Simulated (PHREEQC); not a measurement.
Part of a PHREEQC output (ion-association model, wateq4f.dat) (species under 1e-09 mol/kgw left out):

```
Initial solution 1.

-----------------------------Solution composition------------------------------

	Elements           Molality       Moles

	Cd                7.400e-03   7.400e-03
	Cl                1.480e-02   1.480e-02

----------------------------Description of solution----------------------------

                                       pH  =   5.962      Charge balance
                                       pe  =   4.000
                        Activity of water  =   1.000
                 Ionic strength (mol/kgw)  =   1.602e-02
                       Mass of water (kg)  =   1.000e+00
                 Total alkalinity (eq/kg)  =   5.000e-14
                       Temperature (°C)  =  25.00
                  Electrical balance (eq)  =   5.239e-12
 Percent error, 100*(Cat-|An|)/(Cat+|An|)  =   0.00
                               Iterations  =   4
                                  Total H  = 1.110124e+02
                                  Total O  = 5.550622e+01

----------------------------Distribution of species----------------------------

                                               Log       Log       Log    mole V
   Species          Molality    Activity  Molality  Activity     Gamma  cm³/mol

   H+              1.217e-06   1.092e-06    -5.915    -5.962    -0.047      0.00
   OH-             1.043e-08   9.165e-09    -7.982    -8.038    -0.056     (0)
   H2O             5.551e+01   9.997e-01     1.744    -0.000     0.000     18.07
Cd            7.400e-03
   Cd+2            4.365e-03   2.634e-03    -2.360    -2.579    -0.219     (0)
   CdCl+           2.923e-03   2.576e-03    -2.534    -2.589    -0.055     (0)
   CdCl2           1.096e-04   1.100e-04    -3.960    -3.959     0.002     (0)
   CdOHCl          9.706e-07   9.742e-07    -6.013    -6.011     0.002     (0)
   CdCl3-          8.065e-07   7.108e-07    -6.093    -6.148    -0.055     (0)
   CdOH+           2.276e-07   2.006e-07    -6.643    -6.698    -0.055     (0)
   Cd2OH+3         8.064e-09   2.588e-09    -8.093    -8.587    -0.494     (0)
Cl            1.480e-02
   Cl-             1.165e-02   1.024e-02    -1.934    -1.990    -0.056     (0)
   CdCl+           2.923e-03   2.576e-03    -2.534    -2.589    -0.055     (0)
   CdCl2           1.096e-04   1.100e-04    -3.960    -3.959     0.002     (0)
   CdOHCl          9.706e-07   9.742e-07    -6.013    -6.011     0.002     (0)
   CdCl3-          8.065e-07   7.108e-07    -6.093    -6.148    -0.055     (0)

------------------------------Saturation indices-------------------------------

  Phase               SI** log IAP   log K(298 K,   1 atm)

  Cd(gamma)       -24.17    -10.58   13.59  Cd
  Cd(OH)2          -4.31      9.34   13.65  Cd(OH)2
  Cd(OH)2(a)       -4.39      9.34   13.73  Cd(OH)2
  CdCl2            -5.88     -6.56   -0.68  CdCl2
  CdCl2:2.5H2O     -4.62     -6.56   -1.94  CdCl2:2.5H2O
  CdCl2:H2O        -4.85     -6.56   -1.71  CdCl2:H2O
  CdMetal         -24.07    -10.58   13.49  Cd
  CdOHCl           -2.13      1.39    3.52  CdOHCl
  H2(g)           -19.92    -23.07   -3.15  H2
  H2O(g)           -1.51     -0.00    1.51  H2O
  Monteponite      -4.43      9.34   13.77  CdO
  O2(g)           -43.34    -46.23   -2.89  O2

**For a gas, SI = log10(fugacity). Fugacity = pressure * phi / 1 atm.
  For ideal gases, phi = 1.
```

Task: What share of the Cl does its main species hold, and what mean charge does dissolved Cl carry?

Result: Cl- holds 79 % of the Cl; over all its species the charge per Cl is -0.59.

This is a speciation only: nothing precipitates in the calculation. Rows of some solids may be left out of the saturation table. The pe isn't typed and stays at its default of 4, so the indices of metals, sulfur and redox gases mean little.
